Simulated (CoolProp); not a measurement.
The fluid at 253.89 K and 0.86 MPa (liquid) is heated at constant pressure to 360.1 K. The same conditions are run with several fluids, on thermodynamics alone (safety and materials aside).

Computed with CoolProp (reference Helmholtz-energy equation of state of each fluid (R245fa: Akasaka 2015; R236EA: Rui 2013; R123: Younglove 1994; propane: Lemmon 2009; R1123: Akasaka 2020)).

Task: Rank R245fa, R236EA, R123, propane, R1123 by heat (kJ/kg), highest first.

Result: propane (574), R245fa (293), R1123 (287), R236EA (258), R123 (110)

```
fluid    final phase  final density (kg/m³)
-------  -----------  ---------------------
R245fa           gas                   46.8
R236EA           gas                   52.2
R123          liquid                   1290
propane          gas                   13.8
R1123            gas                   24.8
```
